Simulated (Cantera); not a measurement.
Input: 1 mol SiC, 3.8 mol CO2, 35 mol N2, equilibrated at 75.0 Torr.

Equilibrium computed with Cantera from the NASA thermochemical tables; the gas is ideal and each condensed phase is pure. Candidate condensed phases: C, Si, SiC, SiO2, Si2N2O, Si3N4; 34 gas species. The tables hold silica as quartz up to 1696 K and as liquid above; real silica turns to tridymite and cristobalite and melts near 1996 K. The numbers say what is thermodynamically allowed, not how fast it happens.

Problem. Which condensed phases are stable at each of these points (T (K)): 1873, 1898, 1923, 1948, 1973, 1998, 2023, 2048, 2073, 2098, 2123, 2148?

Solution. 
```
T (K)  condensed phases  Si condensed (%)
-----  ----------------  ----------------
1873    SiO2(condensed)              99.6
1898    SiO2(condensed)              99.4
1923    SiO2(condensed)              99.1
1948    SiO2(condensed)              98.6
1973    SiO2(condensed)              98.0
1998            SiO2(l)              97.1
2023            SiO2(l)              95.9
2048            SiO2(l)              94.2
2073            SiO2(l)              92.0
2098            SiO2(l)              89.2
2123            SiO2(l)              85.6
2148            SiO2(l)              81.2
```

From 1873 K to 1973 K the condensed part is SiO2(condensed). From 1998 K to 2148 K the condensed part is SiO2(l).
